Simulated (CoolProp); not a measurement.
Vapour-liquid equilibrium of R134a (1) + CF3OCH3 (HFE-143m) (2) at 0.615 MPa; x and y are mole fractions of (1).

Model: multi-fluid Helmholtz-energy mixture model, Tillner-Roth 1994 and Akasaka 2012; pair parameters Bell 2016, in CoolProp.

```csv
x,"bubble temperature, mixture model (K)","bubble temperature, Raoult's law (K)","y, mixture model","y, Raoult's law"
0.05,300.1,300.2,0.059,0.058
0.2,299.1,299.4,0.225,0.225
0.35,298.2,298.6,0.381,0.384
0.5,297.4,297.9,0.530,0.537
0.65,296.7,297.2,0.673,0.683
0.8,296.2,296.4,0.814,0.822
0.95,295.7,295.8,0.954,0.956
```

The largest gap from Raoult's law is -0.5 K in bubble temperature, at x = 0.5. No azeotrope shows between x = 0.05 and 0.95.

Pair parameters are fitted to limited data, so mixtures are less certain than the pure fluids.
